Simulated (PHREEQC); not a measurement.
Predominance of Ca at 25 °C: total Ca 1e-06 mol/kgw, in an inert sodium salt; pH is set by adding NaOH or an inert acid, and the ionic strength runs from 0.0010 to 0.42 mol/kgw over the map. No CO2 enters from the air. The second axis is log10 of total P in mol/kgw; Ca is present as Ca, under 0.21 atm of O2. The run lets Portlandite, Hydroxyapatite precipitate or redissolve, and no other solid.  Each point names the form that holds most of the Ca.

Computed with PHREEQC (ion-association model, wateq4f.dat).

```
log total P | pH from 2 to 12 in steps of 0.62
  -1.2 | A A A A A A A A C C C B B B B B B
 -1.53 | A A A A A A A A C C C B B B B B B
 -1.87 | A A A A A A A A A C C B B B B B B
  -2.2 | A A A A A A A A A A A B B B B B B
 -2.53 | A A A A A A A A A A A B B B B B B
 -2.87 | A A A A A A A A A A A A B B B B B
  -3.2 | A A A A A A A A A A A A B B B B B
 -3.53 | A A A A A A A A A A A A A B B B B
 -3.87 | A A A A A A A A A A A A A B B B B
  -4.2 | A A A A A A A A A A A A A A B B B
 -4.53 | A A A A A A A A A A A A A A B B B
 -4.87 | A A A A A A A A A A A A A A A B B
  -5.2 | A A A A A A A A A A A A A A A A B
```

Key: A = Ca+2, B = CaPO4-, C = CaHPO4 (aq).

Phases and species missing from the database can't appear, and slow reactions may keep a real system off this map. H3PO4, which wateq4f.dat lacks, is added to it with the constant of phreeqc.dat.
